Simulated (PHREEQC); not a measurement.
PHREEQC input (ion-association model, wateq4f.dat):

```
SOLUTION 1
  temp 55
  units mmol/kgw
  pH 7 charge
  S(6) 6.13
  Zn 5.6
  B 8.7
END
```

Output (species under 1e-12 mol/kgw left out):

```
Initial solution 1.

-----------------------------Solution composition------------------------------

	Elements           Molality       Moles

	B                 8.700e-03   8.700e-03
	S(6)              6.130e-03   6.130e-03
	Zn                5.600e-03   5.600e-03

----------------------------Description of solution----------------------------

                                       pH  =   3.198      Charge balance
                                       pe  =   4.000
                        Activity of water  =   1.000
                 Ionic strength (mol/kgw)  =   1.661e-02
                       Mass of water (kg)  =   1.000e+00
                 Total alkalinity (eq/kg)  =  -1.060e-03
                       Temperature (°C)  =  55.00
                  Electrical balance (eq)  =   6.624e-15
 Percent error, 100*(Cat-|An|)/(Cat+|An|)  =   0.00
                               Iterations  =   6
                                  Total H  = 1.110396e+02
                                  Total O  = 5.555684e+01

----------------------------Distribution of species----------------------------

                                               Log       Log       Log    mole V
   Species          Molality    Activity  Molality  Activity     Gamma  cm³/mol

   H+              7.117e-04   6.340e-04    -3.148    -3.198    -0.050      0.00
   OH-             1.281e-10   1.114e-10    -9.893    -9.953    -0.061     (0)
   H2O             5.551e+01   9.997e-01     1.744    -0.000     0.000     18.28
B             8.700e-03
   H3BO3           8.700e-03   8.733e-03    -2.060    -2.059     0.002     (0)
   H2BO3-          1.506e-08   1.303e-08    -7.822    -7.885    -0.063     (0)
S(6)          6.130e-03
   SO4-2           4.065e-03   2.395e-03    -2.391    -2.621    -0.230     (0)
   ZnSO4           1.628e-03   1.634e-03    -2.788    -2.787     0.002     (0)
   HSO4-           3.483e-04   3.046e-04    -3.458    -3.516    -0.058     (0)
   Zn(SO4)2-2      4.438e-05   2.578e-05    -4.353    -4.589    -0.236     (0)
Zn            5.600e-03
   Zn+2            3.928e-03   2.360e-03    -2.406    -2.627    -0.221     (0)
   ZnSO4           1.628e-03   1.634e-03    -2.788    -2.787     0.002     (0)
   Zn(SO4)2-2      4.438e-05   2.578e-05    -4.353    -4.589    -0.236     (0)
   ZnOH+           3.694e-08   3.225e-08    -7.433    -7.491    -0.059     (0)

------------------------------Saturation indices-------------------------------

  Phase               SI** log IAP   log K(328 K,   1 atm)

  Bianchite        -3.47     -5.25   -1.78  ZnSO4:6H2O
  Goslarite        -3.51     -5.25   -1.74  ZnSO4:7H2O
  H2(g)           -14.40    -17.66   -3.27  H2
  H2O(g)           -0.80     -0.00    0.80  H2O
  O2(g)           -45.21    -48.26   -3.05  O2
  Zincite(c)       -5.91      3.77    9.68  ZnO
  Zincosite        -6.97     -5.25    1.72  ZnSO4
  Zn(OH)2-a        -8.68      3.77   12.45  Zn(OH)2
  Zn(OH)2-b        -7.98      3.77   11.75  Zn(OH)2
  Zn(OH)2-c        -8.43      3.77   12.20  Zn(OH)2
  Zn(OH)2-e        -7.73      3.77   11.50  Zn(OH)2
  Zn(OH)2-g        -7.94      3.77   11.71  Zn(OH)2
  Zn2(OH)2SO4      -8.98     -1.48    7.50  Zn2(OH)2SO4
  Zn3O(SO4)2      -21.59     -6.73   14.87  ZnO:2ZnSO4
  Zn4(OH)6SO4     -22.34      6.06   28.40  Zn4(OH)6SO4
  ZnMetal         -33.92    -10.63   23.29  Zn
  ZnO(a)           -7.54      3.77   11.31  ZnO
  ZnSO4:H2O        -3.97     -5.25   -1.28  ZnSO4:H2O

**For a gas, SI = log10(fugacity). Fugacity = pressure * phi / 1 atm.
  For ideal gases, phi = 1.
```

No solid was allowed to form. Complexes and solids missing from the database can't appear. At this temperature some constants are extrapolated from 25 °C, and those without enthalpy data are left unchanged. Rows of some solids may be left out of the saturation table. The pe isn't typed and stays at its default of 4, so the indices of metals, sulfur and redox gases mean little. Solids whose constants lack an enthalpy keep their 25 °C log K in the table.
